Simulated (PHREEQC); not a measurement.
0.036 mol of Quartz (SiO2) reacts with 1 kg of water at 80 °C by the database's rate law, with 48 m² per mol, salt factor 1. Oxygen is held at 0.21 atm. The system is closed to CO2. No other solid was allowed to form.

Computed with PHREEQC (ion-association model, phreeqc.dat).

Question: Predict SI of Quartz at time (s) = 62500, 375000, 500000, 562500, 812500.

Answer: 
```json
[
 {"time (s)": "62500", "SI of Quartz": "-2.91"},
 {"time (s)": "375000", "SI of Quartz": "-2.13"},
 {"time (s)": "500000", "SI of Quartz": "-2.01"},
 {"time (s)": "562500", "SI of Quartz": "-1.96"},
 {"time (s)": "812500", "SI of Quartz": "-1.80"}
]
```

Away from 25 °C the constants follow the database's enthalpies or fits; those with neither stay at their 25 °C values.
